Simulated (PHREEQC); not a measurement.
Acid mine or pickling water (model solution)

Model water analysis in mg/L, 8.4 °C, pH 1.97, pe 10.4: Na 71; K 15.5; Ca 58.4; Mg 27.2; Cl 95.6; S(6) as SO4 1310; Ba 2.75; B 0.0322; Pb 1.

Valence states are taken as typed.

Equilibrium calculation in PHREEQC: ion-association model, wateq4f.dat.

Precipitation was switched off in this run.

What ionic strength, charge-balance error does the model give?

ionic strength 0.0325 mol/kgw; charge-balance error -11.4 %.

In which forms is Pb present?

PbSO4 55 %, Pb+2 41 %, Pb(SO4)2-2 2.6 %, PbCl+ 1.5 % of the Pb.

Examples of supersaturated solids here: Barite. Others may be too. Constants without temperature data keep their 25 °C values here.
